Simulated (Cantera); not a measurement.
Feed: 1 mol Al2O3, 0.14 mol MgCl2, 5.9 mol O2, at 1627 °C and 1 atm.

Method: chemical equilibrium by Gibbs-energy minimisation in Cantera with the NASA 1993 tables (ideal gas, pure condensed phases). Candidate condensed phases: Al, AlCl3, Al2O3, Mg, MgAl2O4, MgCl2, MgO; 22 gas species. Mutual solubility and eutectic melting of coexisting phases are not modelled. Condensed phases not in the tables: alloys, solid solutions and most ternary compounds. Kinetics and transport are ignored.

Base state: O2 0.960, Cl 0.0334, Cl2 0.00463, MgCl2 0.00145, ClO 0.000537, O 0.000290 (mole fractions); condensed: Al2O3(s) + MgAl2O4(s).

Problem. What changes in the equilibrium state with this change: MgCl2 from 0.14 to 1.1 mol?

Solution. 
| species | before | after |
|---|---|---|
| O2 | 0.960 | 0.778 |
| Cl | 0.0334 | 0.128 |
| Cl2 | 0.00463 | 0.0681 |
| MgCl2 | 0.00145 | 0.0238 |
| AlCl3 | 7.65e-6 | 0.000506 |
| ClO | 0.000537 | 0.00185 |
| O | 0.000290 | 0.000261 |
| Al2O3(s), mol | 0.869 | 0.0641 |
| MgAl2O4(s), mol | 0.131 | 0.934 |

Problem. What changes in the equilibrium state with this change: MgCl2 from 0.14 to 1.3 mol?

Solution. 
```tsv
species	before	after
O2	0.960	0.752
Cl	0.0334	0.131
Cl2	0.00463	0.0719
MgCl2	0.00145	0.0420
AlCl3	7.65e-6	0.000437
ClO	0.000537	0.00187
O	0.000290	0.000257
Al2O3(s), mol	0.869	0
MgAl2O4(s), mol	0.131	0.998
```
